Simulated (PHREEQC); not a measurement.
Part of a PHREEQC output (ion-association model, phreeqc.dat) (species under 1e-09 mol/kgw left out):

```
Initial solution 1.

-----------------------------Solution composition------------------------------

	Elements           Molality       Moles

	Al                5.800e-03   5.800e-03
	Cl                2.802e-01   2.802e-01
	Cu(2)             1.400e-01   1.400e-01
	Na                1.800e-04   1.800e-04
	S(6)              8.700e-03   8.700e-03

----------------------------Description of solution----------------------------

                                       pH  =   4.118      Charge balance
                                       pe  =   4.000
    Specific Conductance (µS/cm,  10°C)  = 15659
                        Density (g/cm³)  =   1.01789
                               Volume (L)  =   1.00190
                        Activity of water  =   0.993
                 Ionic strength (mol/kgw)  =   4.153e-01
                       Mass of water (kg)  =   1.000e+00
                 Total alkalinity (eq/kg)  =   5.122e-13
                       Temperature (°C)  =  10.00
                  Electrical balance (eq)  =   4.562e-12
 Percent error, 100*(Cat-|An|)/(Cat+|An|)  =   0.00
                               Iterations  =  12
                                  Total H  = 1.110126e+02
                                  Total O  = 5.554112e+01

----------------------------Distribution of species----------------------------

                                               Log       Log       Log    mole V
   Species          Molality    Activity  Molality  Activity     Gamma  cm³/mol

   H+              9.850e-05   7.629e-05    -4.007    -4.118    -0.111      0.00
   H2O             5.551e+01   9.929e-01     1.744    -0.003     0.000     18.02
Al            5.800e-03
   Al+3            4.444e-03   4.458e-04    -2.352    -3.351    -0.999    -39.67
   AlSO4+          1.245e-03   8.514e-04    -2.905    -3.070    -0.165     (0)
   AlOH+2          8.394e-05   2.103e-05    -4.076    -4.677    -0.601    -26.31
   Al(SO4)2-       2.710e-05   1.854e-05    -4.567    -4.732    -0.165     (0)
   Al(OH)2+        7.226e-07   5.112e-07    -6.141    -6.291    -0.150     (0)
   AlHSO4+2        1.773e-08   5.206e-09    -7.751    -8.284    -0.532     (0)
Cl            2.802e-01
   Cl-             2.679e-01   1.791e-01    -0.572    -0.747    -0.175     17.89
   CuCl+           1.116e-02   7.473e-03    -1.952    -2.127    -0.174      6.26
   CuCl2           5.506e-04   6.059e-04    -3.259    -3.218     0.042      8.95
   CuCl3-          4.347e-07   2.910e-07    -6.362    -6.536    -0.174     (0)
Cu(2)         1.400e-01
   Cu+2            1.241e-01   3.360e-02    -0.906    -1.474    -0.568    -25.61
   CuCl+           1.116e-02   7.473e-03    -1.952    -2.127    -0.174      6.26
   CuSO4           4.143e-03   4.558e-03    -2.383    -2.341     0.042     10.72
   CuCl2           5.506e-04   6.059e-04    -3.259    -3.218     0.042      8.95
   CuOH+           6.532e-06   4.372e-06    -5.185    -5.359    -0.174     (0)
   Cu2(OH)2+2      5.940e-06   1.744e-06    -5.226    -5.759    -0.532     (0)
   CuCl3-          4.347e-07   2.910e-07    -6.362    -6.536    -0.174     (0)
   Cu(OH)2         1.080e-07   1.189e-07    -6.966    -6.925     0.042     (0)
Na            1.800e-04
   Na+             1.794e-04   1.303e-04    -3.746    -3.885    -0.139     -1.60
   NaSO4-          6.191e-07   4.380e-07    -6.208    -6.359    -0.150     19.37
S(6)          8.700e-03
   CuSO4           4.143e-03   4.558e-03    -2.383    -2.341     0.042     10.72
   SO4-2           3.253e-03   7.411e-04    -2.488    -3.130    -0.642     13.75
   AlSO4+          1.245e-03   8.514e-04    -2.905    -3.070    -0.165     (0)
   Al(SO4)2-       2.710e-05   1.854e-05    -4.567    -4.732    -0.165     (0)
   HSO4-           5.500e-06   4.049e-06    -5.260    -5.393    -0.133     39.39
   NaSO4-          6.191e-07   4.380e-07    -6.208    -6.359    -0.150     19.37
   AlHSO4+2        1.773e-08   5.206e-09    -7.751    -8.284    -0.532     (0)

------------------------------Saturation indices-------------------------------

  Phase               SI** log IAP   log K(283 K,   1 atm)

  Al(OH)3(a)       -2.84      8.99   11.83  Al(OH)3
  Gibbsite         -0.00      8.99    9.00  Al(OH)3
  H2(g)           -16.26    -19.32   -3.05  H2
  H2O(g)           -1.91     -0.00    1.91  H2O
  Halite           -6.19     -4.63    1.56  NaCl
  O2(g)           -56.08    -58.85   -2.77  O2

**For a gas, SI = log10(fugacity). Fugacity = pressure * phi / 1 atm.
  For ideal gases, phi = 1.
```

Q: What share of the Cu does its main species hold, and what mean charge does dissolved Cu carry?

A: Cu+2 holds 89 % of the Cu; over all its species the charge per Cu is 1.85.

This is a speciation only: nothing precipitates in the calculation. At this temperature some constants are extrapolated from 25 °C, and those without enthalpy data are left unchanged. Rows of some solids may be left out of the saturation table. The pe isn't typed and stays at its default of 4, so the indices of metals, sulfur and redox gases mean little. The printed conductance leaves out ions that have no diffusion coefficient in the database. Solids whose constants lack an enthalpy keep their 25 °C log K in the table.
